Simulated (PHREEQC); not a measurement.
# Reverse-osmosis permeate

Model water analysis in mg/kgw, 25 °C, pH 6.04, pe 9.6:

```
constituent              mg/kgw
-----------------------  ------
Na                         9.54
K                          4.71
Ca                         29.1
Mg                           10
Cl                         54.9
S(6) as SO4                2.82
Alkalinity as HCO3           69
Ba                         8.25
O(0) (dissolved oxygen)   0.792
```

Valence states are taken as typed.

All values are PHREEQC results (ion-association model, phreeqc.dat), not measurements.

The ionic strength is 0.00402 mol/kgw. The specific conductance comes out as 316 µS/cm and the charge-balance error is 3.4 %.

```
species  molality  activity   log γ
-------  --------  --------  ------
CO2       0.00214   0.00215   0.000
Cl-       0.00155   0.00145  -0.030
HCO3-     0.00112   0.00105  -0.029
Ca+2     0.000716  0.000548  -0.117
Na+      0.000415  0.000387  -0.029
Mg+2     0.000406  0.000311  -0.115
K+       0.000120  0.000112  -0.030
Ba+2      5.92e-5   4.50e-5  -0.119
```

This is a speciation only: nothing precipitates in the calculation. Saturation is exceeded, for instance for Barite; the values hold only as long as no solid forms.
